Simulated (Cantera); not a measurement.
Charge: 1 mol Si, 0.012 mol CO2, 1 mol H2, 0.34 mol H2O.

These are equilibrium values from Cantera (NASA tables, ideal gas, pure condensed phases), not measurements of a reactor. Candidate condensed phases: C, C6H6, C7H8, C8H18, H2O, Si, SiC, SiO2; 123 gas species. Each liquid is taken as pure. Mutual solubility and eutectic melting of coexisting phases are not modelled. The tables hold silica as quartz up to 1696 K and as liquid above; real silica turns to tridymite and cristobalite and melts near 1996 K. Gases not in the tables: Si(OH)4. Kinetics and transport are ignored.

Stable condensed phases, one row left out:

```
T in K \ P in Pa
            0.10    0.60     3.6      22     130     770    4600   28000  170000 1000000
   2123        A       A       A       A       B       B       B       B       B       C
   2098        A       A       A       A       B       B       B       B       B       C
   2073        A       A       A       A       B       B       B       B       B       C
   2048        A       A       A       A       B       B       B       B       B       C
   1998        A       A       A       B       B       B       B       B       C       C
   1973        A       A       A       B       B       B       B       B       C       D
   1948        A       A       A       B       B       B       B       B       C       D
   1923        A       A       A       B       B       B       B       B       C       D
   1898        A       A       A       B       B       B       B       B       C       D
   1873        A       A       B       B       B       B       B       B       C       D
   1848        A       A       B       B       B       B       B       B       D       D
   1823        A       A       B       B       B       B       B       C       D       D
```

A: gas only; B: Si; C: Si + SiO2; D: Si + SiC + SiO2.

Question: Give the row for 2023 K.

Answer: 0.10: gas only; 0.60: gas only; 3.6: gas only; 22: gas only; 130: Si; 770: Si; 4600: Si; 28000: Si; 170000: Si; 1000000: Si + SiO2.
